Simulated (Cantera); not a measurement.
A Cantera script and what it prints.

```python
import numpy as np
import cantera as ct

gas_names = """
    C CCL CCL2 CCL3 CCL4 CH CHCL CHCL3 CH2 CH2CL2 CH3 CH3CL CH4 C2 C2CL2 C2CL4 C2CL6 C2H C2HCL
    C2H2,acetylene C2H2,vinylidene C2H3,vinyl C2H4 C2H5 C2H6 C3 C3H3,propargyl C3H4,allene C3H4,propyne
    C3H4,cyclo- C3H5,allyl C3H6,propylene C3H6,cyclo- C3H7,n-propyl C3H7,i-propyl C3H8 C4 C4H2
    C4H4,1,3-cyclo- C4H6,butadiene C4H6,2-butyne C4H6,cyclo- C4H8,1-butene C4H8,cis2-buten
    C4H8,tr2-butene C4H8,isobutene C4H8,cyclo- C4H9,n-butyl C4H9,i-butyl C4H9,s-butyl C4H9,t-butyl
    C4H10,isobutane C4H10,n-butane C5 C5H6,1,3cyclo- C5H8,cyclo- C5H10,1-pentene C5H10,cyclo-
    C5H11,pentyl C5H11,t-pentyl C5H12,n-pentane C5H12,i-pentane CH3C(CH3)2CH3 C6H2 C6H5,phenyl C6H6
    C6H10,cyclo- C6H12,1-hexene C6H12,cyclo- C6H13,n-hexyl C7H7,benzyl C7H8 C7H14,1-heptene
    C7H15,n-heptyl C7H16,n-heptane C8H8,styrene C8H10,ethylbenz C8H16,1-octene C8H17,n-octyl
    C8H18,isooctane C8H18,n-octane C9H19,n-nonyl C10H8,naphthale C10H21,n-decyl C12H9,o-bipheny
    C12H10,bipheny CL CL2 H HCL H2 Ti TiCL TiCL2 TiCL3 TiCL4
""".split()
cond_names = """
    C(gr) C6H6(L) C7H8(L) C8H18(L),n-octa Ti(a) Ti(b) Ti(L) TiC(s) TiC(L) TiCL2(s) TiCL3(s) TiCL4(L)
""".split()


def load(file, names, dense=False):
    # The tables refer to 1 bar. Condensed volumes are neglected.
    table = {s.name: s for s in ct.Species.list_from_file(file)}
    out = []
    for n in names:
        d = dict(table[n].input_data)
        d["thermo"] = dict(d["thermo"], **{"reference-pressure": 1e5})
        if dense:
            d["equation-of-state"] = {"model": "constant-volume", "density": "1e6 g/cm^3"}
        out.append(ct.Species.from_dict(d))
    return out


gas = ct.Solution(thermo="ideal-gas", species=load("nasa_gas.yaml", gas_names))
cond = {s.name: ct.Solution(thermo="fixed-stoichiometry", species=[s], name=s.name)
        for s in load("nasa_condensed.yaml", cond_names, dense=True)}
atoms = {
    'TiCl4': {'Ti': 1, 'CL': 4},
    'C3H8': {'C': 3, 'H': 8},
    'H2': {'H': 2},
}
top_T = {'C(gr)': 4500, 'TiCL2(s)': 1300, 'TiCL3(s)': 1000}  # K; cautious upper limits of use, not melting points


def equilibrate(T, P, feed):
    n = {}
    for name, mol in feed.items():
        for a, k in atoms[name].items():
            n[a] = n.get(a, 0.0) + k * mol
    gas.TPX = T, P, n
    mass = sum(n.values()) * gas.mean_molecular_weight
    gas.equilibrate("TP")
    valid = [c for c in cond.values() if c.min_temp <= T <= top_T.get(c.name, c.max_temp)]
    mix = ct.Mixture([(gas, mass / gas.mean_molecular_weight)] + [(c, 0.0) for c in valid])
    mix.T, mix.P = T, P
    mix.equilibrate("TP", solver="vcs", rtol=1e-11, max_steps=5000)
    return mix


results = []
feed = {'TiCl4': 1, 'C3H8': 0.38, 'H2': 1}  # mol
P = 110  # Pa
for T in [1350, 1400, 1450, 1500, 1550, 1600, 1650, 1700, 1750, 1800, 1850, 1900, 1950, 2000]:
    mix = equilibrate(T, P, feed)
    results.append((T, P, feed, dict(zip(mix.species_names, mix.species_moles))))

top = {s: max(r[3][s] / sum(r[3][g] for g in gas_names) for r in results) for s in gas_names}
cols = sorted((s for s in top if top[s] > 0.0001), key=lambda s: -top[s])[:7]
seen = [c for c in cond_names if any(r[3].get(c, 0) > 1e-12 for r in results)]
print("log10 of partial pressures in bar; condensed amounts in mol")
print(f"{'T/K':>10s}" + "".join(f"{s[:9]:>10s}" for s in cols + seen))
for T, P, feed, n in results:
    ng = sum(n[g] for g in gas_names)
    print(f"{T:10.4g}" + "".join(f"{np.log10(max(n[s] / ng * P / 1e5, 1e-99)):10.3f}" for s in cols)
          + "".join(f"{n.get(c, 0):10.4g}" for c in seen))
```

Output:

```
log10 of partial pressures in bar; condensed amounts in mol
       T/K       HCL        H2        CL     TiCL3     TiCL4         H     TiCL2     C(gr)    TiC(s)
      1350    -3.129    -3.565    -7.049    -4.229    -4.596    -7.405    -6.871    0.4709    0.6691
      1400    -3.114    -3.594    -6.714    -4.238    -4.750    -7.110    -6.630    0.4389    0.7011
      1450    -3.102    -3.620    -6.405    -4.256    -4.903    -6.834    -6.412    0.4111    0.7288
      1500    -3.092    -3.642    -6.119    -4.279    -5.056    -6.576    -6.213     0.387     0.753
      1550    -3.084    -3.662    -5.853    -4.307    -5.206    -6.333    -6.031     0.366     0.774
      1600    -3.078    -3.679    -5.605    -4.338    -5.354    -6.104    -5.864    0.3476    0.7923
      1650    -3.073    -3.694    -5.374    -4.372    -5.500    -5.889    -5.711    0.3315    0.8084
      1700    -3.070    -3.707    -5.158    -4.410    -5.644    -5.685    -5.570    0.3172    0.8226
      1750    -3.069    -3.718    -4.956    -4.452    -5.788    -5.492    -5.442    0.3045    0.8353
      1800    -3.069    -3.726    -4.768    -4.500    -5.934    -5.309    -5.327    0.2931    0.8467
      1850    -3.072    -3.733    -4.593    -4.554    -6.085    -5.135    -5.224    0.2825    0.8571
      1900    -3.077    -3.737    -4.431    -4.617    -6.243    -4.969    -5.134    0.2726    0.8668
      1950    -3.086    -3.739    -4.282    -4.691    -6.411    -4.810    -5.059    0.2632     0.876
      2000    -3.099    -3.739    -4.146    -4.778    -6.593    -4.658    -4.999    0.2541    0.8847
```

These are equilibrium values from Cantera (NASA tables, ideal gas, pure condensed phases), not measurements of a reactor. The tables' values for TiCl2 are old estimates; treat these amounts as uncertain. TiC: taken at fixed stoichiometry.
